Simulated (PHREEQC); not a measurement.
Part of a PHREEQC output (ion-association model, wateq4f.dat) (species under 1e-09 mol/kgw left out):

```
Initial solution 1.

-----------------------------Solution composition------------------------------

	Elements           Molality       Moles

	C(4)              1.900e-03   1.900e-03
	Cl                2.100e-03   2.100e-03
	K                 2.100e-03   2.100e-03
	Na                6.700e-03   6.700e-03
	P                 2.900e-03   2.900e-03

----------------------------Description of solution----------------------------

                                       pH  =   7.432      Charge balance
                                       pe  =   4.000
                        Activity of water  =   1.000
                 Ionic strength (mol/kgw)  =   1.078e-02
                       Mass of water (kg)  =   1.000e+00
                 Total alkalinity (eq/kg)  =   3.800e-03
                       Total CO2 (mol/kg)  =   1.900e-03
                       Temperature (°C)  =  25.00
                  Electrical balance (eq)  =   1.117e-13
 Percent error, 100*(Cat-|An|)/(Cat+|An|)  =   0.00
                               Iterations  =   8
                                  Total H  = 1.110180e+02
                                  Total O  = 5.552339e+01

----------------------------Distribution of species----------------------------

                                               Log       Log       Log    mole V
   Species          Molality    Activity  Molality  Activity     Gamma  cm³/mol

   OH-             3.021e-07   2.709e-07    -6.520    -6.567    -0.047     (0)
   H+              4.056e-08   3.695e-08    -7.392    -7.432    -0.041      0.00
   H2O             5.551e+01   9.997e-01     1.744    -0.000     0.000     18.07
C(4)          1.900e-03
   HCO3-           1.760e-03   1.588e-03    -2.755    -2.799    -0.045     (0)
   CO2             1.316e-04   1.319e-04    -3.881    -3.880     0.001     (0)
   NaHCO3          5.351e-06   5.365e-06    -5.272    -5.270     0.001     (0)
   CO3-2           3.042e-06   2.015e-06    -5.517    -5.696    -0.179     (0)
   NaCO3-          2.499e-07   2.255e-07    -6.602    -6.647    -0.045     (0)
Cl            2.100e-03
   Cl-             2.100e-03   1.884e-03    -2.678    -2.725    -0.047     (0)
K             2.100e-03
   K+              2.095e-03   1.879e-03    -2.679    -2.726    -0.047     (0)
   KHPO4-          5.369e-06   4.844e-06    -5.270    -5.315    -0.045     (0)
Na            6.700e-03
   Na+             6.677e-03   6.009e-03    -2.175    -2.221    -0.046     (0)
   NaHPO4-         1.717e-05   1.549e-05    -4.765    -4.810    -0.045     (0)
   NaHCO3          5.351e-06   5.365e-06    -5.272    -5.270     0.001     (0)
   NaCO3-          2.499e-07   2.255e-07    -6.602    -6.647    -0.045     (0)
P             2.900e-03
   HPO4-2          2.005e-03   1.322e-03    -2.698    -2.879    -0.181     (0)
   H2PO4-          8.720e-04   7.867e-04    -3.059    -3.104    -0.045     (0)
   NaHPO4-         1.717e-05   1.549e-05    -4.765    -4.810    -0.045     (0)
   KHPO4-          5.369e-06   4.844e-06    -5.270    -5.315    -0.045     (0)
   PO4-3           4.120e-08   1.613e-08    -7.385    -7.792    -0.407     (0)
   H3PO4           4.269e-09   4.279e-09    -8.370    -8.369     0.001     (0)

------------------------------Saturation indices-------------------------------

  Phase               SI** log IAP   log K(298 K,   1 atm)

  CO2(g)           -2.41     -3.88   -1.47  CO2
  H2(g)           -22.86    -26.01   -3.15  H2
  H2O(g)           -1.51     -0.00    1.51  H2O
  Halite           -6.53     -4.95    1.58  NaCl
  Nahcolite        -4.47     -5.02   -0.55  NaHCO3
  Natron           -8.83    -10.14   -1.31  Na2CO3:10H2O
  O2(g)           -37.46    -40.35   -2.89  O2
  Thermonatrite   -10.26    -10.14    0.12  Na2CO3:H2O
  Trona           -14.36    -15.16   -0.80  NaHCO3:Na2CO3:2H2O

**For a gas, SI = log10(fugacity). Fugacity = pressure * phi / 1 atm.
  For ideal gases, phi = 1.
```

**Question.** What share of the C does its main species hold, and what mean charge does dissolved C carry?

**Answer.** HCO3- holds 93 % of the C; over all its species the charge per C is -0.93.

Precipitation was switched off in this run. H3PO4, which wateq4f.dat lacks, is added to it with the constant of phreeqc.dat. Rows of some solids may be left out of the saturation table. The pe isn't typed and stays at its default of 4, so the indices of metals, sulfur and redox gases mean little.
